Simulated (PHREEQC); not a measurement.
1.7 mol of Quartz (SiO2) reacts with 1 kg of water at 25 °C by the database's rate law, with 1.4 m² per mol, salt factor 1. Oxygen is held at 0.21 atm. The system is closed to CO2. Nothing may precipitate in this run.

Equilibrium calculation in PHREEQC: ion-association model, phreeqc.dat.

### Question
Predict dissolved Si (mol/kgw), SI of Quartz at time (s) = 1590000, 4.00e7, 1.59e8.

### Answer
```tsv
time (s)	dissolved Si (mol/kgw)	SI of Quartz
1590000	7.69e-8	-3.13
4.00e7	1.92e-6	-1.74
1.59e8	7.41e-6	-1.15
```
